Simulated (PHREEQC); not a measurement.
PHREEQC input (Pitzer model, pitzer.dat):

```
SOLUTION 1
  temp 80
  units mol/kgw
  pH 7 charge
  S(6) 2.1
  Mg 2.1
  C(4) 1 CO2(g) -3.5
END
```

Output (species under 1e-08 mol/kgw left out):

```
Initial solution 1.

-----------------------------Solution composition------------------------------

	Elements           Molality       Moles

	C(4)              4.748e-06   4.748e-06  Equilibrium with CO2(g)
	Mg                2.100e+00   2.100e+00
	S(6)              2.100e+00   2.100e+00

----------------------------Description of solution----------------------------

                                       pH  =   5.661      Charge balance
                                       pe  =   4.000
    Specific Conductance (µS/cm,  80°C)  = 71953
                        Density (g/cm³)  =   1.19532
                               Volume (L)  =   1.04807
                        Activity of water  =   0.959
                 Ionic strength (mol/kgw)  =   8.400e+00
                       Mass of water (kg)  =   1.000e+00
                 Total alkalinity (eq/kg)  =   2.556e-14
                       Total CO2 (mol/kg)  =   4.748e-06
                       Temperature (°C)  =  80.00
                  Electrical balance (eq)  =  -3.945e-09
 Percent error, 100*(Cat-|An|)/(Cat+|An|)  =  -0.00
                               Iterations  =  26
                         Gamma iterations  =   6
                      Osmotic coefficient  =   0.55328
                         Density of water  =   0.97179
                                  Total H  = 1.110125e+02
                                  Total O  = 6.390625e+01

----------------------------Distribution of species----------------------------

                                                    MacInnes  MacInnes
                                MacInnes       Log       Log       Log    mole V
   Species          Molality    Activity  Molality  Activity     Gamma  cm³/mol

   H+              3.304e-06   2.184e-06    -5.481    -5.661    -0.180      0.00
   OH-             1.153e-06   1.132e-07    -5.938    -6.946    -1.008      9.12
   H2O             5.551e+01   9.590e-01     1.744    -0.018     0.000     18.54
C(4)          4.748e-06
   HCO3-           3.357e-06   8.244e-07    -5.474    -6.084    -0.610     37.98
   CO2             1.351e-06   3.994e-06    -5.869    -5.399     0.471     37.40
   CO3-2           3.072e-08   2.760e-11    -7.513   -10.559    -3.046      6.31
Mg            2.100e+00
   Mg+2            2.100e+00   1.627e-01     0.322    -0.789    -1.111    -18.94
   MgOH+           2.190e-05   6.386e-06    -4.660    -5.195    -0.535     (0)
S(6)          2.100e+00
   SO4-2           2.100e+00   2.056e-02     0.322    -1.687    -2.009     28.00
   HSO4-           2.318e-05   2.233e-05    -4.635    -4.651    -0.016     44.38

------------------------------Saturation indices-------------------------------

  Phase               SI** log IAP   log K(353 K,   1 atm)

  Brucite          -4.35    -14.68  -10.33  Mg(OH)2
  CO2(g)           -3.50     -5.40   -1.90  CO2	 Pressure   0.0 atm, phi 1.000
  Epsomite         -1.03     -2.60   -1.57  MgSO4:7H2O
  H2O(g)           -0.35     -0.02    0.33  H2O
  Hexahydrite      -0.86     -2.58   -1.72  MgSO4:6H2O
  Kieserite        -0.99     -2.49   -1.51  MgSO4:H2O
  Leonhardite      -1.66     -2.55   -0.89  MgSO4:4H2O
  Magnesite        -3.35    -11.35   -8.00  MgCO3
  Pentahydrite     -1.28     -2.57   -1.28  MgSO4:5H2O

**For a gas, SI = log10(fugacity). Fugacity = pressure * phi / 1 atm.
  For ideal gases, phi = 1.
```

No solid was allowed to form. Species that the database lacks are ignored. In brines, pH and single-ion activities rest on the MacInnes convention. Constants without temperature data keep their 25 °C values here. Rows of some solids may be left out of the saturation table. The pe isn't typed and stays at its default of 4, so the indices of metals, sulfur and redox gases mean little. Solids whose constants lack an enthalpy keep their 25 °C log K in the table.
